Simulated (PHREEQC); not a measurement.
Predominance of Cd at 25 °C: total Cd 2e-05 mol/kgw, in an inert sodium salt; pH is set by adding NaOH or an inert acid, and the ionic strength runs from 0.010 to 0.41 mol/kgw over the map. No CO2 enters from the air. The second axis is log10 of total C(4) in mol/kgw; Cd is present as Cd, under 0.21 atm of O2. The run lets Cd(OH)2, Otavite precipitate or redissolve, and no other solid.  Each point names the form that holds most of the Cd.

Computed with PHREEQC (ion-association model, wateq4f.dat).

```
log total C(4) | pH from 2 to 12 in steps of 0.83
    -1 | 1 1 1 1 1 2 2 2 2 2 2 2 3
 -1.33 | 1 1 1 1 1 2 2 2 2 2 2 2 3
 -1.67 | 1 1 1 1 1 2 2 2 2 2 2 2 3
    -2 | 1 1 1 1 1 2 2 2 2 2 2 2 3
 -2.33 | 1 1 1 1 1 1 2 2 2 2 2 2 3
 -2.67 | 1 1 1 1 1 1 2 2 2 2 2 2 3
    -3 | 1 1 1 1 1 1 2 2 2 2 2 2 3
 -3.33 | 1 1 1 1 1 1 2 2 2 2 2 3 3
 -3.67 | 1 1 1 1 1 1 1 2 2 2 2 3 3
    -4 | 1 1 1 1 1 1 1 2 2 2 2 3 3
 -4.33 | 1 1 1 1 1 1 1 1 2 2 2 3 3
 -4.67 | 1 1 1 1 1 1 1 1 2 2 3 3 3
    -5 | 1 1 1 1 1 1 1 1 1 2 3 3 3
```

Key: 1 = Cd+2, 2 = Otavite (solid), 3 = Cd(OH)2 (solid).

Phases and species missing from the database can't appear, and slow reactions may keep a real system off this map.
